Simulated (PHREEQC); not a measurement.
Consider water at 25 °C with 0.55 mol Mg(NO3)2, 0.00017 mol Ag2SO4 and 0.017 mol Sr(NO3)2 per kg of water. Closed to the air; pH follows from the charge balance.

Model: ion-association model, wateq4f.dat, run in PHREEQC.

| quantity | before | after |
|---|---|---|
| pH | 6.06 | 2.34 |
| MgOH+ (mol/kgw) | 1.17e-6 | 2.26e-10 |
| SI of Brucite (Mg(OH)2) | -5.46 | -12.90 |

Question: Which change was made?
(A) Ag2SO4 from 0.00017 to 1.7e-05 mol/kgw
(B) 0.43 mol/kgw AgNO3 added
(C) Ag2SO4 replaced by Li2SO4 at the same molality
(D) Ag2SO4 replaced by AgNO3 at the same molality
(E) Sr(NO3)2 replaced by Fe(NO3)3 at the same molality

Answer: E, Sr(NO3)2 replaced by Fe(NO3)3 at the same molality

This is a speciation only: nothing precipitates in the calculation. The ionic strength passes 0.7 mol/kgw, the rough limit of the ion-association models, in every such run. Some of these states are supersaturated (in Hematite (slow to form), Goethite (slow to form), for instance).
